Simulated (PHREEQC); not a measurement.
Ca(OH)2 is added in steps, without added water, to 1 kg of water holding 0.076 mol/kgw Na3PO4, 0.003 mol/kgw NaHF2 and 0.035 mol/kgw CsBr, at 25 °C. Oxygen alone is held at its pressure in air (log pO2 = -0.68). CO2 from the air is kept out. Solids allowed: Fluorite, Portlandite, Hydroxyapatite, Fluorapatite. Others were left out.

Base run: PHREEQC, ion-association model, wateq4f.dat. Each further column changes one thing. The table gives pH.

```json
[
 {"Ca(OH)2 added (mol)": "0", "base": "12.03", "CsBr replaced by Cs2SO4 at the same molality": "12.02", "diluted 100-fold with water": "10.82", "Na3PO4 from 0.076 to 0.38 mol/kgw": "12.31", "no solid may form": "12.03"},
 {"Ca(OH)2 added (mol)": "0.05175", "base": "12.78", "CsBr replaced by Cs2SO4 at the same molality": "12.78", "diluted 100-fold with water": "12.47", "Na3PO4 from 0.076 to 0.38 mol/kgw": "12.75", "no solid may form": "12.83"},
 {"Ca(OH)2 added (mol)": "0.1207", "base": "13.17", "CsBr replaced by Cs2SO4 at the same molality": "13.16", "diluted 100-fold with water": "12.47", "Na3PO4 from 0.076 to 0.38 mol/kgw": "13.08", "no solid may form": "13.16"},
 {"Ca(OH)2 added (mol)": "0.1725", "base": "13.21", "CsBr replaced by Cs2SO4 at the same molality": "13.20", "diluted 100-fold with water": "12.47", "Na3PO4 from 0.076 to 0.38 mol/kgw": "13.23", "no solid may form": "13.28"},
 {"Ca(OH)2 added (mol)": "0.2243", "base": "13.21", "CsBr replaced by Cs2SO4 at the same molality": "13.20", "diluted 100-fold with water": "12.47", "Na3PO4 from 0.076 to 0.38 mol/kgw": "13.35", "no solid may form": "13.36"},
 {"Ca(OH)2 added (mol)": "0.2933", "base": "13.21", "CsBr replaced by Cs2SO4 at the same molality": "13.20", "diluted 100-fold with water": "12.47", "Na3PO4 from 0.076 to 0.38 mol/kgw": "13.47", "no solid may form": "13.45"},
 {"Ca(OH)2 added (mol)": "0.345", "base": "13.21", "CsBr replaced by Cs2SO4 at the same molality": "13.20", "diluted 100-fold with water": "12.47", "Na3PO4 from 0.076 to 0.38 mol/kgw": "13.54", "no solid may form": "13.50"},
 {"Ca(OH)2 added (mol)": "0.3967", "base": "13.21", "CsBr replaced by Cs2SO4 at the same molality": "13.20", "diluted 100-fold with water": "12.47", "Na3PO4 from 0.076 to 0.38 mol/kgw": "13.60", "no solid may form": "13.54"},
 {"Ca(OH)2 added (mol)": "0.4657", "base": "13.21", "CsBr replaced by Cs2SO4 at the same molality": "13.20", "diluted 100-fold with water": "12.47", "Na3PO4 from 0.076 to 0.38 mol/kgw": "13.68", "no solid may form": "13.60"},
 {"Ca(OH)2 added (mol)": "0.5175", "base": "13.21", "CsBr replaced by Cs2SO4 at the same molality": "13.20", "diluted 100-fold with water": "12.47", "Na3PO4 from 0.076 to 0.38 mol/kgw": "13.73", "no solid may form": "13.63"},
 {"Ca(OH)2 added (mol)": "0.5693", "base": "13.21", "CsBr replaced by Cs2SO4 at the same molality": "13.20", "diluted 100-fold with water": "12.47", "Na3PO4 from 0.076 to 0.38 mol/kgw": "13.77", "no solid may form": "13.66"},
 {"Ca(OH)2 added (mol)": "0.6382", "base": "13.21", "CsBr replaced by Cs2SO4 at the same molality": "13.20", "diluted 100-fold with water": "12.47", "Na3PO4 from 0.076 to 0.38 mol/kgw": "13.83", "no solid may form": "13.70"},
 {"Ca(OH)2 added (mol)": "0.69", "base": "13.21", "CsBr replaced by Cs2SO4 at the same molality": "13.20", "diluted 100-fold with water": "12.47", "Na3PO4 from 0.076 to 0.38 mol/kgw": "13.83", "no solid may form": "13.73"}
]
```

H3PO4, which wateq4f.dat lacks, is added to it with the constant of phreeqc.dat. The ionic strength passes 0.7 mol/kgw, the rough limit of the ion-association models, in part of: Na3PO4 from 0.076 to 0.38 mol/kgw; no solid may form. In at least one series the solution becomes supersaturated in solids that the run did not let form, among them Fluorite, Portlandite, Hydroxyapatite, Fluorapatite. Solids allowed in the column 'CsBr replaced by Cs2SO4 at the same molality': Gypsum, Fluorite, Portlandite, Hydroxyapatite, Fluorapatite, Mirabilite.
